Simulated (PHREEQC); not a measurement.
Predominance of As at 25 °C: total As 0.004 mol/kgw, Cl 0.016, in an inert sodium salt; pH is set by adding NaOH or an inert acid, and the ionic strength runs from 0.070 to 0.23 mol/kgw over the map. No CO2 enters from the air. The second axis is pe, inside the stability field of water, with full redox equilibrium. Solids allowed: Arsenolite, As_native. Others were left out.  Each point names the form that holds most of the As.

Equilibrium calculation in PHREEQC: ion-association model, wateq4f.dat.

Which form predominates at each of these points? (1) pH 6, pe -1 (Eh -0.06 V); (2) pH 1, pe 0.5 (Eh 0.03 V); (3) pH 1, pe 5 (Eh 0.30 V); (4) pH 1, pe 17 (Eh 1.01 V); (5) pH 4, pe -2.5 (Eh -0.15 V).

(1) H3AsO3 (aq); (2) As_native (solid); (3) H3AsO3 (aq); (4) H3AsO4 (aq); (5) As_native (solid).

Phases and species missing from the database can't appear, and slow reactions may keep a real system off this map.  Bromine and chlorine redox is not in the database.
